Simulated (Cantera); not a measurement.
A Cantera script and what it prints.

```python
import numpy as np
import cantera as ct

gas_names = """
    Fe FeO N NO NO2 NO3 N2 N2O O O2 O3 S SN SO SO2 SO3 S2 S2O S8
""".split()
cond_names = """
    Fe(a) Fe(c) Fe(d) Fe(L) FeO(s) FeO(L) FeS(a) FeS(b) FeS(c) FeS(L) FeSO4(s) FeS2(s) Fe2O3(s)
    Fe2S3O12(s) Fe3O4(s) S(cr1) S(cr2) S(L)
""".split()


# ... load() reads the species with a 1 bar reference pressure and builds the phases ...
atoms = {
    'Fe2O3': {'Fe': 2, 'O': 3},
    'SO2': {'S': 1, 'O': 2},
    'N2': {'N': 2},
}
top_T = {'FeSO4(s)': 950, 'FeS2(s)': 1010, 'Fe2O3(s)': 1830, 'Fe2S3O12(s)': 1100, 'Fe3O4(s)': 1870}  # K; cautious upper limits of use, not melting points


# ... equilibrate(T, P, feed) seeds the gas with the atoms and calls Mixture.equilibrate('TP', solver="vcs", rtol=1e-11, max_steps=5000) ...
results = []
feed = {'Fe2O3': 1, 'SO2': 0.76, 'N2': 49}  # mol
for P in [1000, 3500, 13000, 45000, 160000, 560000, 2000000]:
    for T in [698, 773, 848, 923, 998, 1073, 1148, 1223, 1298, 1373]:
        mix = equilibrate(T, P, feed)
        results.append((T, P, feed, dict(zip(mix.species_names, mix.species_moles))))

for T, P, feed, n in results:
    print(f"{T:7g} {P:10.4g}  " + (" + ".join(c for c in cond_names if n.get(c, 0) > 1e-12) or "gas only"))
```

Output:

```
    698       1000  Fe2O3(s)
    773       1000  Fe2O3(s) + Fe3O4(s)
    848       1000  Fe2O3(s) + Fe3O4(s)
    923       1000  Fe2O3(s) + Fe3O4(s)
    998       1000  Fe2O3(s) + Fe3O4(s)
   1073       1000  Fe2O3(s) + Fe3O4(s)
   1148       1000  Fe2O3(s) + Fe3O4(s)
   1223       1000  Fe2O3(s) + Fe3O4(s)
   1298       1000  Fe2O3(s) + Fe3O4(s)
   1373       1000  Fe3O4(s)
    698       3500  Fe2O3(s)
    773       3500  Fe2O3(s) + Fe3O4(s)
    848       3500  Fe2O3(s) + Fe3O4(s)
    923       3500  Fe2O3(s) + Fe3O4(s)
    998       3500  Fe2O3(s) + Fe3O4(s)
   1073       3500  Fe2O3(s) + Fe3O4(s)
   1148       3500  Fe2O3(s) + Fe3O4(s)
   1223       3500  Fe2O3(s) + Fe3O4(s)
   1298       3500  Fe2O3(s) + Fe3O4(s)
   1373       3500  Fe3O4(s)
    698    1.3e+04  Fe2O3(s)
    773    1.3e+04  Fe2O3(s)
    848    1.3e+04  Fe2O3(s) + Fe3O4(s)
    923    1.3e+04  Fe2O3(s) + Fe3O4(s)
    998    1.3e+04  Fe2O3(s) + Fe3O4(s)
   1073    1.3e+04  Fe2O3(s) + Fe3O4(s)
   1148    1.3e+04  Fe2O3(s) + Fe3O4(s)
   1223    1.3e+04  Fe2O3(s) + Fe3O4(s)
   1298    1.3e+04  Fe2O3(s) + Fe3O4(s)
   1373    1.3e+04  Fe2O3(s) + Fe3O4(s)
    698    4.5e+04  Fe2O3(s)
    773    4.5e+04  Fe2O3(s)
    848    4.5e+04  Fe2O3(s) + Fe3O4(s)
    923    4.5e+04  Fe2O3(s) + Fe3O4(s)
    998    4.5e+04  Fe2O3(s) + Fe3O4(s)
   1073    4.5e+04  Fe2O3(s) + Fe3O4(s)
   1148    4.5e+04  Fe2O3(s) + Fe3O4(s)
   1223    4.5e+04  Fe2O3(s) + Fe3O4(s)
   1298    4.5e+04  Fe2O3(s) + Fe3O4(s)
   1373    4.5e+04  Fe2O3(s) + Fe3O4(s)
    698    1.6e+05  Fe2O3(s)
    773    1.6e+05  Fe2O3(s)
    848    1.6e+05  Fe2O3(s) + Fe3O4(s)
    923    1.6e+05  Fe2O3(s) + Fe3O4(s)
    998    1.6e+05  Fe2O3(s) + Fe3O4(s)
   1073    1.6e+05  Fe2O3(s) + Fe3O4(s)
   1148    1.6e+05  Fe2O3(s) + Fe3O4(s)
   1223    1.6e+05  Fe2O3(s) + Fe3O4(s)
   1298    1.6e+05  Fe2O3(s) + Fe3O4(s)
   1373    1.6e+05  Fe2O3(s) + Fe3O4(s)
    698    5.6e+05  Fe2O3(s)
    773    5.6e+05  Fe2O3(s)
    848    5.6e+05  Fe2O3(s) + Fe3O4(s)
    923    5.6e+05  Fe2O3(s) + Fe3O4(s)
    998    5.6e+05  Fe2O3(s) + Fe3O4(s)
   1073    5.6e+05  Fe2O3(s) + Fe3O4(s)
   1148    5.6e+05  Fe2O3(s) + Fe3O4(s)
   1223    5.6e+05  Fe2O3(s) + Fe3O4(s)
   1298    5.6e+05  Fe2O3(s) + Fe3O4(s)
   1373    5.6e+05  Fe2O3(s) + Fe3O4(s)
    698      2e+06  Fe2O3(s)
    773      2e+06  Fe2O3(s)
    848      2e+06  Fe2O3(s)
    923      2e+06  Fe2O3(s) + Fe3O4(s)
    998      2e+06  Fe2O3(s) + Fe3O4(s)
   1073      2e+06  Fe2O3(s) + Fe3O4(s)
   1148      2e+06  Fe2O3(s) + Fe3O4(s)
   1223      2e+06  Fe2O3(s) + Fe3O4(s)
   1298      2e+06  Fe2O3(s) + Fe3O4(s)
   1373      2e+06  Fe2O3(s) + Fe3O4(s)
```

Equilibrium computed with Cantera from the NASA thermochemical tables; the gas is ideal and each condensed phase is pure. Mutual solubility and eutectic melting of coexisting phases are not modelled.
